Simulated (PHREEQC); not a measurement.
# Nickel, zinc or cadmium bath (model solution)

Dissolve 0.024 mol/kgw CdCl2, 0.055 mol/kgw NaCl and 0.0014 mol/kgw MnSO4 at 25 °C. Closed to the air; pH follows from the charge balance.

The numbers come from PHREEQC with the ion-association model, phreeqc.dat.

Problem. Give the saturation index SI = log(IAP/K) of Cd(OH)2 (Cd(OH)2), Halite (NaCl), before anything precipitates. Which could form?

Solution. Cd(OH)2 -4.96; Halite -4.14. All of them are undersaturated. (pH 5.70.)
